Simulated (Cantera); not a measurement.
A Cantera script and what it prints.

```python
import numpy as np
import cantera as ct

gas_names = """
    O3 Ca
""".split()
cond_names = """
    CaO(s) CaO(L)
""".split()


# ... load() reads the species with a 1 bar reference pressure and builds the phases ...
species = {s.name: s for s in load("nasa_gas.yaml", gas_names) + load("nasa_condensed.yaml", cond_names)}
# Each term lists the table entries of one substance; the one whose range holds T is used.
reactions = {
    '3 CaO = O3(g) + 3 Ca(g)':
        [(-3, ['CaO(s)', 'CaO(L)']), (1, ['O3']), (3, ['Ca'])],
}


def pick(names, T):
    return next(species[n] for n in names if species[n].thermo.min_temp <= T <= species[n].thermo.max_temp)


results = []
for label, terms in reactions.items():
    print(label)
    print("     T/K   dH/kJ  dS/(J/K)   dG/kJ   log10 K")
    for T in [1975, 2075, 2175, 2275, 2375, 2475, 2575]:
        used = [(nu, pick(names, T)) for nu, names in terms]
        dH = sum(nu * s.thermo.h(T) for nu, s in used) / 1e6
        dS = sum(nu * s.thermo.s(T) for nu, s in used) / 1e3
        dG = dH - T * dS / 1e3
        logK = -dG * 1e6 / (ct.gas_constant * T * np.log(10))
        results.append((label, T, dH, dS, dG, logK, [s.name for _, s in used]))
        print(f"{T:8g} {dH:8.1f} {dS:8.1f} {dG:8.1f} {logK:8.2f}")
```

Output:

```
3 CaO = O3(g) + 3 Ca(g)
     T/K   dH/kJ  dS/(J/K)   dG/kJ   log10 K
    1975   2508.4    513.1   1495.1   -39.54
    2075   2504.0    510.9   1443.9   -36.35
    2175   2499.7    508.9   1392.9   -33.45
    2275   2495.7    507.1   1342.1   -30.81
    2375   2491.7    505.4   1291.5   -28.40
    2475   2488.0    503.8   1241.0   -26.19
    2575   2484.5    502.4   1190.7   -24.15
```

Source: NASA polynomial tables (part measured, part estimated), evaluated in Cantera. Condensed species are held in their standard states even where they would react or evaporate.
